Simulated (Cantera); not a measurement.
Cantera run:

```python
import numpy as np
import cantera as ct

gas_names = """
    C CN CO CO2 C2 CCN CNC C2N2 C2O C3 C3O2 C4 C4N2 C5 Cu CuO Cu2 N NCO NO NO2 NO3 N2 N2O O O2 O3
""".split()
cond_names = """
    C(gr) Cu(cr) Cu(L) CuO(s) Cu2O(s) Cu2O(L)
""".split()


# ... load() reads the species with a 1 bar reference pressure and builds the phases ...
atoms = {
    'Cu2O': {'Cu': 2, 'O': 1},
    'CO': {'C': 1, 'O': 1},
    'N2': {'N': 2},
    'C': {'C': 1},
}
top_T = {'C(gr)': 4500, 'CuO(s)': 1390}  # K; cautious upper limits of use, not melting points


# ... equilibrate(T, P, feed) seeds the gas with the atoms and calls Mixture.equilibrate('TP', solver="vcs", rtol=1e-11, max_steps=5000) ...
results = []
feed = {'Cu2O': 1, 'CO': 0.72, 'N2': 0.81, 'C': 0.32}  # mol
P = 100000  # Pa
for T in [1998, 2098, 2198, 2298, 2398, 2498, 2598]:
    mix = equilibrate(T, P, feed)
    results.append((T, P, feed, dict(zip(mix.species_names, mix.species_moles))))
    x = sorted(zip(gas.X, gas.species_names), reverse=True)
    print(f"T = {T:g} K  P = {P:g} Pa  gas = {mix.phase_moles(0):.4g} mol")
    print("   x: " + "  ".join(f"{s} {v:.3e}" for v, s in x if v > 0.001))
    print("   condensed (mol): " + ("  ".join(f"{mix.phase(i).name} {mix.phase_moles(i):.4g}"
          for i in range(1, mix.n_phases) if mix.phase_moles(i) > 1e-12) or "none"))
```

Output:

```
T = 1998 K  P = 100000 Pa  gas = 1.858 mol
   x: N2 4.360e-01  CO2 3.660e-01  CO 1.938e-01  Cu 4.226e-03
   condensed (mol): Cu(L) 1.992
T = 2098 K  P = 100000 Pa  gas = 1.869 mol
   x: N2 4.332e-01  CO2 3.636e-01  CO 1.927e-01  Cu 1.025e-02
   condensed (mol): Cu(L) 1.981
T = 2198 K  P = 100000 Pa  gas = 1.894 mol
   x: N2 4.275e-01  CO2 3.585e-01  CO 1.906e-01  Cu 2.285e-02
   condensed (mol): Cu(L) 1.956
T = 2298 K  P = 100000 Pa  gas = 1.945 mol
   x: N2 4.162e-01  CO2 3.480e-01  CO 1.867e-01  Cu 4.739e-02
   condensed (mol): Cu(L) 1.906
T = 2398 K  P = 100000 Pa  gas = 2.047 mol
   x: N2 3.952e-01  CO2 3.276e-01  CO 1.805e-01  Cu 9.230e-02  O2 1.449e-03  Cu2 1.148e-03  NO 1.122e-03
   condensed (mol): Cu(L) 1.806
T = 2498 K  P = 100000 Pa  gas = 2.254 mol
   x: N2 3.583e-01  CO2 2.903e-01  CO 1.711e-01  Cu 1.701e-01  O2 3.829e-03  Cu2 2.618e-03  NO 2.086e-03
   condensed (mol): Cu(L) 1.603
T = 2598 K  P = 100000 Pa  gas = 2.71 mol
   x: Cu 2.984e-01  N2 2.973e-01  CO2 2.280e-01  CO 1.557e-01  O2 7.905e-03  Cu2 5.576e-03  NO 3.233e-03  O 2.051e-03  CuO 1.799e-03
   condensed (mol): Cu(L) 1.156
```

Method: chemical equilibrium by Gibbs-energy minimisation in Cantera with the NASA 1993 tables (ideal gas, pure condensed phases).
